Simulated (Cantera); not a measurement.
Input: 1 mol Ti(OiPr)4, 0.71 mol N2, at 0.240 bar.

Cantera equilibrium calculation (NASA polynomials, part measured and part estimated; ideal gas, pure solids and liquids). Candidate condensed phases: C, C6H6, C7H8, C8H18, H2O, Ti, TiC, TiN, TiO, TiO2, Ti2O3, Ti3O5, Ti4O7; 139 gas species. The feed counts by its element totals alone. Mutual solubility and eutectic melting of coexisting phases are not modelled. TiN, TiC: taken at fixed stoichiometry. Condensed phases not in the tables: Magnéli phases beyond Ti4O7, solid solutions among these carbides, nitrides and lower oxides. Equilibrium is a limit: real reactors are often held back by kinetics, nucleation or transport.

x: gas mole fraction; n: condensed amount in mol.

| T (°C) | x H2 | x CO | x N2 | x H | x HCN | x CH4 | n C(graphite) | n Ti4O7(s) | n Ti3O5(s) | n TiN(s) | n TiC(s) |
|---|---|---|---|---|---|---|---|---|---|---|---|
| 925 | 0.822 | 0.132 | 0.0420 | 3.52e-7 | (withheld) | 0.00260 | 9.72 | 0.250 | 0 | 0 | 0 |
| 1000 | 0.820 | 0.137 | 0.0417 | 1.32e-6 | (withheld) | 0.00151 | 9.65 | 0 | 0.333 | 0 | 0 |
| 1075 | 0.782 | 0.197 | 0.0196 | 4.18e-6 | (withheld) | 0.000856 | 8.46 | 0 | 0.0938 | 0.719 | 0 |
| 1150 | 0.768 | 0.220 | 0.0115 | 1.19e-5 | (withheld) | 0.000539 | 7.99 | 0 | 0 | 1.00 | 0 |
| 1225 | 0.752 | 0.215 | 0.0324 | 3.04e-5 | (withheld) | 0.000352 | 7.20 | 0 | 0 | 0.211 | 0.789 |
| 1300 | 0.748 | 0.214 | 0.0378 | 7.18e-5 | (withheld) | 0.000246 | 6.99 | 0 | 0 | 0 | 1.00 |
| 1375 | 0.748 | 0.214 | 0.0377 | 0.000157 | (withheld) | 0.000180 | 6.99 | 0 | 0 | 0 | 1.00 |
| 1450 | 0.747 | 0.214 | 0.0376 | 0.000322 | (withheld) | 0.000135 | 6.98 | 0 | 0 | 0 | 1.00 |
| 1525 | 0.747 | 0.214 | 0.0374 | 0.000621 | (withheld) | 0.000104 | 6.97 | 0 | 0 | 0 | 1.00 |
| 1600 | 0.746 | 0.214 | 0.0372 | 0.00114 | (withheld) | 8.15e-5 | 6.96 | 0 | 0 | 0 | 1.00 |
| 1675 | 0.745 | 0.214 | 0.0369 | 0.00199 | (withheld) | 6.52e-5 | 6.94 | 0 | 0 | 0 | 1.00 |
| 1750 | 0.743 | 0.213 | 0.0365 | 0.00334 | (withheld) | 5.30e-5 | 6.92 | 0 | 0 | 0 | 1.00 |
| 1825 | 0.741 | 0.213 | 0.0360 | 0.00541 | (withheld) | 4.36e-5 | 6.89 | 0 | 0 | 0 | 1.00 |
| 1900 | 0.737 | 0.213 | 0.0354 | 0.00845 | (withheld) | 3.63e-5 | 6.85 | 0 | 0 | 0 | 1.000 |

Task: Complete the blanks.

Result: 
- 925, x HCN: 1.35e-5
- 1000, x HCN: 2.95e-5
- 1075, x HCN: 3.96e-5
- 1150, x HCN: 5.61e-5
- 1225, x HCN: 0.000163
- 1300, x HCN: 0.000290
- 1375, x HCN: 0.000459
- 1450, x HCN: 0.000695
- 1525, x HCN: 0.00102
- 1600, x HCN: 0.00144
- 1675, x HCN: 0.00198
- 1750, x HCN: 0.00266
- 1825, x HCN: 0.00348
- 1900, x HCN: 0.00445
